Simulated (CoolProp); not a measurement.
A single-stage vapour-compression cycle with the fluid: evaporating at 197.15 K (dew point), condensing at 231.15 K (bubble point), superheat 2 K, subcooling 0 K, compressor efficiency 0.9, no pressure losses. The same conditions are run with several fluids, on thermodynamics alone (safety and materials aside).

Computed with CoolProp (reference Helmholtz-energy equation of state of each fluid (fluoroethane (R161): Wu 2012; CHF3 (R23): Penoncello 2003; R13: Platzer 1990; CH3F (R41): Lemmon 2006; R143a: Lemmon and Jacobsen 2000; ethane: Bücker 2006)). The equations of Platzer and Polt are older, rougher fits.

```
fluid                cooling COP  pressure ratio  discharge temperature (K)  refrigerating effect (kJ/kg)  volumetric capacity (kJ/m³)
-------------------  -----------  --------------  -------------------------  ----------------------------  ---------------------------
fluoroethane (R161)         4.54            7.12                      282.4                           [?]                          135
CHF3 (R23)                  4.36            4.62                      272.7                           192                         1210
R13                         4.40             [?]                      254.2                           [?]                         1030
CH3F (R41)                  4.37            4.63                        [?]                           415                         1030
R143a                       4.56            6.29                      258.8                           203                          215
ethane                      4.41            3.82                      264.1                           [?]                         1410
```

Q: Some entries are withheld; supply them.

A: 
- fluoroethane (R161), refrigerating effect (kJ/kg): 400
- R13, pressure ratio: 4.19
- R13, refrigerating effect (kJ/kg): 116
- CH3F (R41), discharge temperature (K): 292.9
- ethane, refrigerating effect (kJ/kg): 386
